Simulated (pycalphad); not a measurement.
An equivalent pycalphad script:

```python
from pycalphad import Database, equilibrium, calculate, variables as v
import numpy as np
db = Database('COST507.tdb')
comps = ['B', 'N', 'VA']
phases = ['BETA_RHOMBO_B', 'BN_HP4', 'GAS', 'LIQUID']
eq = equilibrium(db, comps, phases, {v.X('N'): 0.0973, v.T: np.arange(3250, 499, -75), v.P: 101325, v.N: 1}, output=['HM', 'SM'])
```

CALPHAD calculation (pycalphad, COST 507 light-alloy database (1999)), 1 atm. The data set is of 1999 and partly superseded. Phase fractions are per mole of atoms. Kinetics are ignored, which matters at the lower temperatures.

Results at three of the temperatures:

```
T = 2275.00 K, P = 101325 Pa, N = 1 mol of atoms
G = -90510 J/mol, H = 24098 J/mol, S = 50.38 J/(mol K)  (SER reference)
chemical potentials (J/mol): B -67736, N -301797
phase             fraction       x(B)       x(N)
BETA_RHOMBO_B       0.8054     1.0000       none
BN_HP4              0.1946     0.5000     0.5000
```

```
T = 1075.00 K, P = 101325 Pa, N = 1 mol of atoms
G = -41020 J/mol, H = -8606 J/mol, S = 30.15 J/(mol K)  (SER reference)
chemical potentials (J/mol): B -16946, N -264365
phase             fraction       x(B)       x(N)
BETA_RHOMBO_B       0.8054     1.0000       none
BN_HP4              0.1946     0.5000     0.5000
```

```
T = 850.00 K, P = 101325 Pa, N = 1 mol of atoms
G = -34846 J/mol, H = -13960 J/mol, S = 24.57 J/(mol K)  (SER reference)
chemical potentials (J/mol): B -10643, N -259395
phase             fraction       x(B)       x(N)
BETA_RHOMBO_B       0.8054     1.0000       none
BN_HP4              0.1946     0.5000     0.5000
```

Changes of the phase set, refined by bisection:

```json
[
 {"T (°C)": "2396.7", "phases above": "gas + liquid", "phases below": "BN_HP4 + liquid"},
 {"T (°C)": "2074.8", "phases above": "BN_HP4 + liquid", "phases below": "β-boron + BN_HP4"}
]
```

Database names, with the compositions (at.%) that they take in these runs: BN_HP4: B 50 N 50. BETA_RHOMBO_B is β-boron. An entry "none" or "no" means that the model of the phase leaves that element out.
